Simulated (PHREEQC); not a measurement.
PHREEQC input (ion-association model, wateq4f.dat):

```
SOLUTION 1
  temp 25
  units mmol/kgw
  pH 7 charge
  Ca 14.4
  S(6) 1.4
  Sr 0.012
END
```

Output:

```
Initial solution 1.

-----------------------------Solution composition------------------------------

	Elements           Molality       Moles

	Ca                1.440e-02   1.440e-02
	S(6)              1.400e-03   1.400e-03
	Sr                1.200e-05   1.200e-05

----------------------------Description of solution----------------------------

                                       pH  =  12.294      Charge balance
                                       pe  =   4.000
                        Activity of water  =   0.999
                 Ionic strength (mol/kgw)  =   3.804e-02
                       Mass of water (kg)  =   1.000e+00
                 Total alkalinity (eq/kg)  =   2.602e-02
                       Temperature (°C)  =  25.00
                  Electrical balance (eq)  =  -5.369e-13
 Percent error, 100*(Cat-|An|)/(Cat+|An|)  =  -0.00
                               Iterations  =   6
                                  Total H  = 1.110385e+02
                                  Total O  = 5.553784e+01

----------------------------Distribution of species----------------------------

                                               Log       Log       Log    mole V
   Species          Molality    Activity  Molality  Activity     Gamma  cm³/mol

   OH-             2.375e-02   1.970e-02    -1.624    -1.706    -0.081     (0)
   H+              5.872e-13   5.078e-13   -12.231   -12.294    -0.063      0.00
   H2O             5.551e+01   9.993e-01     1.744    -0.000     0.000     18.07
Ca            1.440e-02
   Ca+2            1.162e-02   5.889e-03    -1.935    -2.230    -0.295     (0)
   CaOH+           2.269e-03   1.923e-03    -2.644    -2.716    -0.072     (0)
   CaSO4           5.137e-04   5.182e-04    -3.289    -3.286     0.004     (0)
   CaHSO4+         1.842e-15   1.542e-15   -14.735   -14.812    -0.077     (0)
H(0)          3.619e-36
   H2              1.810e-36   1.826e-36   -35.742   -35.739     0.004     (0)
O(0)          2.477e-21
   O2              1.238e-21   1.249e-21   -20.907   -20.903     0.004     (0)
S(6)          1.400e-03
   SO4-2           8.859e-04   4.410e-04    -3.053    -3.356    -0.303     (0)
   CaSO4           5.137e-04   5.182e-04    -3.289    -3.286     0.004     (0)
   SrSO4           4.717e-07   4.759e-07    -6.326    -6.323     0.004     (0)
   HSO4-           2.601e-14   2.177e-14   -13.585   -13.662    -0.077     (0)
   CaHSO4+         1.842e-15   1.542e-15   -14.735   -14.812    -0.077     (0)
Sr            1.200e-05
   Sr+2            1.086e-05   5.533e-06    -4.964    -5.257    -0.293     (0)
   SrOH+           6.643e-07   5.585e-07    -6.178    -6.253    -0.075     (0)
   SrSO4           4.717e-07   4.759e-07    -6.326    -6.323     0.004     (0)

------------------------------Saturation indices-------------------------------

  Phase               SI** log IAP   log K(298 K,   1 atm)

  Celestite        -1.98     -8.61   -6.63  SrSO4
  Gypsum           -1.01     -5.59   -4.58  CaSO4:2H2O
  H2(g)           -32.59    -35.74   -3.15  H2
  H2O(g)           -1.51     -0.00    1.51  H2O
  O2(g)           -18.01    -20.90   -2.89  O2
  Portlandite      -0.44     22.36   22.80  Ca(OH)2

**For a gas, SI = log10(fugacity). Fugacity = pressure * phi / 1 atm.
  For ideal gases, phi = 1.
```

No solid was allowed to form. Complexes and solids missing from the database can't appear. Rows of some solids may be left out of the saturation table. The pe isn't typed and stays at its default of 4, so the indices of metals, sulfur and redox gases mean little.
